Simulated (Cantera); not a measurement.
Charge: 1 mol TiN, 0.52 mol Cl₂, 2.7 mol N₂, at 1.20 Pa.

These are equilibrium values from Cantera (NASA tables, ideal gas, pure condensed phases), not measurements of a reactor. Candidate condensed phases: Ti, TiCl₂, TiCl₃, TiCl₄, TiN; 9 gas species. The tables' values for TiCl₂ are old estimates; treat these amounts as uncertain. TiN: taken at fixed stoichiometry. Kinetics and transport are ignored.

log p: log10 of the partial pressure in bar; n: condensed amount in mol.

| T (K) | log p N₂ | log p TiCl₃ | log p TiCl₄ | log p TiCl₂ | log p Cl | n TiN(s) |
|---|---|---|---|---|---|---|
| 748 | -4.96 | -8.64 | -6.00 | -16.73 | -14.81 | 0.740 |
| 798 | -4.96 | -8.14 | -6.00 | -15.38 | -13.80 | 0.740 |
| 848 | -4.96 | -7.70 | -6.00 | -14.18 | -12.91 | 0.739 |
| 898 | -4.96 | -7.31 | -6.01 | -13.13 | -12.12 | 0.737 |
| 948 | -4.96 | -6.97 | -6.03 | -12.19 | -11.42 | 0.733 |
| 998 | -4.96 | -6.68 | -6.07 | -11.36 | -10.79 | 0.726 |
| 1048 | -4.96 | [?] | [?] | -10.63 | [?] | 0.717 |
| 1098 | -4.96 | -6.26 | -6.24 | -9.98 | -9.73 | 0.704 |
| 1148 | -4.97 | -6.12 | -6.38 | -9.41 | -9.29 | 0.690 |
| 1198 | -4.97 | -6.03 | -6.55 | -8.91 | -8.89 | 0.679 |
| 1248 | -4.97 | -5.98 | [?] | -8.47 | [?] | 0.670 |
| 1298 | -4.97 | -5.94 | -6.94 | -8.08 | -8.21 | 0.663 |
| 1348 | -4.97 | -5.93 | -7.14 | -7.73 | -7.91 | 0.659 |
| 1398 | -4.97 | -5.92 | -7.34 | -7.41 | -7.64 | 0.656 |

Task: Some entries are withheld; supply them.

Result: 
- 1048, log p TiCl₃: -6.44
- 1048, log p TiCl₄: -6.14
- 1048, log p Cl: -10.23
- 1248, log p TiCl₄: -6.74
- 1248, log p Cl: -8.53
